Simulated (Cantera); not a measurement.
A closed system holds: 1 mol CHF₃, 0.038 mol CH₄, 0.11 mol H₂, equilibrated at 2150 K and 1.40e-5 bar.

These are equilibrium values from Cantera (NASA tables, ideal gas, pure condensed phases), not measurements of a reactor. Candidate condensed phases: C, C₆H₆, C₇H₈, C₈H₁₈; 95 gas species. Equilibrium is a limit: real reactors are often held back by kinetics, nucleation or transport.

Base state: F 0.527, HF 0.460, CF₂ 0.00752, CF 0.00486, H 0.000803, C₃ 6.12e-5, C 4.39e-5 (mole fractions); condensed: C(graphite).

Task: What changes in the equilibrium state with this change: H₂ from 0.11 to 2.1 mol?

Result: 
| species | before | after |
|---|---|---|
| HF | 0.460 | 0.602 |
| H | 0.000803 | 0.317 |
| H₂ | 5.07e-7 | 0.0790 |
| F | 0.527 | 0.00175 |
| C₂H₂ (acetylene) | <1e-9 | 0.000153 |
| CF₂ | 0.00752 | 8.29e-8 |
| C₂H | 4.67e-8 | 1.84e-5 |
| C(graphite), mol | 1.00 | 1.04 |
